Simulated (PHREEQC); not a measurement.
Acid mine or pickling water (model solution)

Synthetic water in mg/L, 85 °C, pH 3.27, pe 12: Na 428; K 53.2; Ca 699; Mg 227; Cl 278; S(6) as SO4 3570; Al 95; Li 2.4; F 0.227; Mn(2) 0.932; Zn 26.9.

Valence states are taken as typed.

Model: ion-association model, wateq4f.dat, run in PHREEQC.

Give the saturation index SI = log(IAP/K) of Gibbsite (Al(OH)3), Boehmite (AlOOH), Epsomite (MgSO4:7H2O), Gypsum (CaSO4:2H2O), Goslarite (ZnSO4:7H2O), before anything precipitates. Which could form?

Gibbsite +0.21; Boehmite +0.40; Epsomite -3.34; Gypsum +0.13; Goslarite -4.75. Supersaturated: Gibbsite, Boehmite, Gypsum. (pH 3.27.)

Constants without temperature data keep their 25 °C values here. Fluoro complexes past AlF4- and FeF3 are missing from the database.

A positive SI says that a solid can form, not how fast.
